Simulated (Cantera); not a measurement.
Standard-state values (1 bar) from the NASA 1993 polynomials, evaluated with Cantera. Values are per mole of reaction as written; species without (g) are pure solids or liquids, kept so even where they would boil at 1 bar.

Problem. Between 300 and 1650 K, where is each reaction favourable under standard conditions?
- 2 N₂O(g) + 4 Cr₂N ⇌ O₂(g) + 8 CrN

Solution. 
- 2 N₂O(g) + 4 Cr₂N ⇌ O₂(g) + 8 CrN: ΔG° is -540 kJ at 300 K and -313 kJ at 1650 K; it stays negative (K > 1). ΔH° is -609 kJ and ΔS° -179 J/K at 1650 K.
